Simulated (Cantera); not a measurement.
A Cantera script and what it prints.

```python
import numpy as np
import cantera as ct

gas_names = """
    O2 H2O
""".split()
cond_names = """
    Sr(L) SrO(s) SrO2H2(L)
""".split()


def load(file, names, dense=False):
    # The tables refer to 1 bar. Condensed volumes are neglected.
    table = {s.name: s for s in ct.Species.list_from_file(file)}
    out = []
    for n in names:
        d = dict(table[n].input_data)
        d["thermo"] = dict(d["thermo"], **{"reference-pressure": 1e5})
        if dense:
            d["equation-of-state"] = {"model": "constant-volume", "density": "1e6 g/cm^3"}
        out.append(ct.Species.from_dict(d))
    return out


species = {s.name: s for s in load("nasa_gas.yaml", gas_names) + load("nasa_condensed.yaml", cond_names)}
T = 1275
g = {n: (s.thermo.h(T) - T * s.thermo.s(T)) / (ct.gas_constant * T * np.log(10)) for n, s in species.items()}
valid = cond_names  # the entries whose range holds T


def stable(la, lb):
    # potentials (over RT ln 10) of the two non-metals from log10 p(O2) and log10 p(H2O) in bar
    mu = {}
    mu["O"] = (g["O2"] + la) / 2
    mu["H"] = (g["H2O"] + lb - 1 * mu["O"]) / 2
    cost = {}
    for n in valid:
        c = species[n].composition
        cost[n] = (g[n] - sum(c.get(e, 0) * m for e, m in mu.items())) / c["Sr"]
    return min(cost, key=cost.get)


results = []
for lb in [1, -0.5, -2, -3.5, -5, -6.5, -8, -9.5, -11]:
    row = [stable(la, lb) for la in [-21, -19.3, -17.6, -15.9, -14.2, -12.5, -10.8, -9.2, -7.5, -5.8, -4.1, -2.4, -0.7, 1]]
    results.append(row)
    print(f"{lb:6.1f}  " + " ".join(f"{valid.index(n):x}" for n in row))
print("key: " + ", ".join(f"{i:x} {n}" for i, n in enumerate(valid)))
```

It prints:

```
   1.0  2 2 2 2 2 2 2 2 2 2 2 2 2 2
  -0.5  1 1 1 1 1 1 1 1 1 1 1 1 1 1
  -2.0  1 1 1 1 1 1 1 1 1 1 1 1 1 1
  -3.5  1 1 1 1 1 1 1 1 1 1 1 1 1 1
  -5.0  1 1 1 1 1 1 1 1 1 1 1 1 1 1
  -6.5  1 1 1 1 1 1 1 1 1 1 1 1 1 1
  -8.0  1 1 1 1 1 1 1 1 1 1 1 1 1 1
  -9.5  1 1 1 1 1 1 1 1 1 1 1 1 1 1
 -11.0  1 1 1 1 1 1 1 1 1 1 1 1 1 1
key: 0 Sr(L), 1 SrO(s), 2 SrO2H2(L)
```

Cantera with NASA thermochemical tables; ideal gases at 1 bar, condensed phases pure. Not in the tables: the peroxide. Part of the grid cannot be reached: there another gas would pass 10 bar, or a non-metal would condense.
